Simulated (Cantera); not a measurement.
## Reactions in the system Cl-H-O-Ti

Cantera with NASA thermochemical tables; ideal gases at 1 bar, condensed phases pure. Values are per mole of reaction as written; species without (g) are pure solids or liquids, kept so even where they would boil at 1 bar. TiO: taken at fixed stoichiometry.

2 H2O(g) + TiCl3 → 4 H(g) + 3 Cl(g) + TiO2

| T (K) | ΔH° (kJ) | ΔS° (J/K) | ΔG° (kJ) | log10 K |
|---|---|---|---|---|
| 300 | 1496.6 | 487.6 | 1350.3 | -235.11 |
| 648 | 1512.6 | 522.6 | 1173.9 | -94.63 |
| 698 | 1514.8 | 526.0 | 1147.7 | -85.89 |
| 748 | 1517.0 | 529.0 | 1121.3 | -78.30 |
| 798 | 1519.2 | 531.8 | 1094.8 | -71.66 |
| 848 | 1521.2 | 534.3 | 1068.2 | -65.79 |
| 898 | 1523.2 | 536.6 | 1041.4 | -60.57 |
| 948 | 1525.1 | 538.6 | 1014.5 | -55.90 |
| 998 | 1527.0 | 540.5 | 987.5 | -51.69 |

Ti3O5 → O2(g) + 3 TiO

```
T (K)  ΔH° (kJ)  ΔS° (J/K)  ΔG° (kJ)  log10 K
-----  --------  ---------  --------  -------
300       831.2      180.1     777.1  -135.31
648       814.4      142.4     722.2   -58.21
698       814.3      142.2     715.0   -53.51
748       814.2      142.1     707.9   -49.44
798       814.2      142.0     700.8   -45.87
848       814.2      142.1     693.7   -42.73
898       814.3      142.1     686.6   -39.94
948       814.4      142.2     679.5   -37.44
998       814.5      142.4     672.4   -35.19
```
